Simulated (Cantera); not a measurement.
What does this Cantera script print?

```python
import numpy as np
import cantera as ct

gas = ct.Solution("gri30.yaml")
gas.TPX = 1525, 1000000, {'C2H6': 0.016, 'O2': 0.0024, 'N2': 1}
inlet = ct.Reservoir(gas, clone=True)

reactor = ct.IdealGasConstPressureReactor(gas, energy="off", clone=False)
exhaust = ct.Reservoir(gas, clone=True)
tau = [14, 5.6, 2.3, 0.94, 0.38, 0.16, 0.064, 0.026, 0.011, 0.0044, 0.0018][0]
for a, b in ((inlet, reactor), (reactor, exhaust)):
    ct.MassFlowController(a, b, mdot=lambda t: reactor.mass / tau)
net = ct.ReactorNet([reactor])
show = ['C2H6', 'O2', 'H2O2', 'HO2', 'CH2O', 'H2O']

rows = []
print(f"{'tau/s':>10s}{'T/K':>9s}" + "".join(f"{s:>11s}" for s in show))
for tau in [14, 5.6, 2.3, 0.94, 0.38, 0.16, 0.064, 0.026, 0.011, 0.0044, 0.0018]:
    net.initial_time = 0.0
    net.advance(30 * tau)
    before = gas.X
    net.advance(40 * tau)
    drift = np.max(np.abs(gas.X - before) / (gas.X + 1e-9))
    rows.append([gas.T, *gas[show].X, drift])
    print(f"{tau:10.3e}{gas.T:9.1f}" + "".join(f"{x:11.3e}" for x in gas[show].X))
```

Output:

```
     tau/s      T/K       C2H6         O2       H2O2        HO2       CH2O        H2O
 1.400e+01   1525.0  2.030e-06  1.252e-06  5.036e-12  3.864e-10  1.052e-08  7.129e-04
 5.600e+00   1525.0  3.157e-06  3.132e-06  1.237e-11  9.630e-10  2.609e-08  1.111e-03
 2.300e+00   1525.0  5.774e-06  7.540e-06  2.883e-11  2.275e-09  6.410e-08  1.445e-03
 9.400e-01   1525.0  1.166e-05  1.757e-05  6.486e-11  5.181e-09  1.557e-07  1.662e-03
 3.800e-01   1525.0  2.406e-05  3.811e-05  1.406e-10  1.134e-08  3.588e-07  1.766e-03
 1.600e-01   1525.0  4.629e-05  7.122e-05  2.818e-10  2.290e-08  7.219e-07  1.782e-03
 6.400e-02   1525.0  8.769e-05  1.220e-04  5.661e-10  4.632e-08  1.358e-06  1.735e-03
 2.600e-02   1525.0  1.575e-04  1.894e-04  1.084e-09  8.954e-08  2.349e-06  1.644e-03
 1.100e-02   1525.0  2.708e-04  2.747e-04  1.944e-09  1.629e-07  3.858e-06  1.528e-03
 4.400e-03   1525.0  4.840e-04  3.971e-04  3.449e-09  2.972e-07  6.570e-06  1.377e-03
 1.800e-03   1525.0  8.703e-04  5.604e-04  5.711e-09  5.167e-07  1.127e-05  1.209e-03
```

Computed with Cantera and GRI-Mech 3.0 (53 species, 325 reactions). GRI-Mech 3.0 stops at C3 and has no aromatics, soot or wall deposition, so with more carbon than oxygen in the feed, carbon stays in small species such as C2H2 where larger ones or solid carbon would form.
